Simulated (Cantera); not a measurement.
A Cantera script and what it prints.

```python
import numpy as np
import cantera as ct

gas_names = """

""".split()
cond_names = """
    TiO(a) TiO(b) TiO(L) TiCL3(s) TiCL2(s) Ti2O3(a) Ti2O3(b) Ti2O3(L)
""".split()


# ... load() reads the species with a 1 bar reference pressure and builds the phases ...
species = {s.name: s for s in load("nasa_gas.yaml", gas_names) + load("nasa_condensed.yaml", cond_names)}
# Each term lists the table entries of one substance; the one whose range holds T is used.
reactions = {
    '3 TiO + 2 TiCl3 = 3 TiCl2 + Ti2O3':
        [(-3, ['TiO(a)', 'TiO(b)', 'TiO(L)']), (-2, ['TiCL3(s)']), (3, ['TiCL2(s)']), (1, ['Ti2O3(a)', 'Ti2O3(b)', 'Ti2O3(L)'])],
}


def pick(names, T):
    return next(species[n] for n in names if species[n].thermo.min_temp <= T <= species[n].thermo.max_temp)


results = []
for label, terms in reactions.items():
    print(label)
    print("     T/K   dH/kJ  dS/(J/K)   dG/kJ   log10 K")
    for T in [398, 423, 448, 473, 498, 523]:
        used = [(nu, pick(names, T)) for nu, names in terms]
        dH = sum(nu * s.thermo.h(T) for nu, s in used) / 1e6
        dS = sum(nu * s.thermo.s(T) for nu, s in used) / 1e3
        dG = dH - T * dS / 1e3
        logK = -dG * 1e6 / (ct.gas_constant * T * np.log(10))
        results.append((label, T, dH, dS, dG, logK, [s.name for _, s in used]))
        print(f"{T:8g} {dH:8.1f} {dS:8.1f} {dG:8.1f} {logK:8.2f}")
```

It prints:

```
3 TiO + 2 TiCl3 = 3 TiCl2 + Ti2O3
     T/K   dH/kJ  dS/(J/K)   dG/kJ   log10 K
     398      3.9    -45.4     22.0    -2.88
     423      4.1    -44.9     23.1    -2.85
     448      4.5    -44.0     24.2    -2.82
     473      6.2    -40.5     25.3    -2.79
     498      6.5    -39.8     26.3    -2.76
     523      6.8    -39.2     27.3    -2.73
```

Standard-state values (1 bar) from the NASA 1993 polynomials, evaluated with Cantera. TiO: taken at fixed stoichiometry. Condensed species are held in their standard states even where they would react or evaporate.
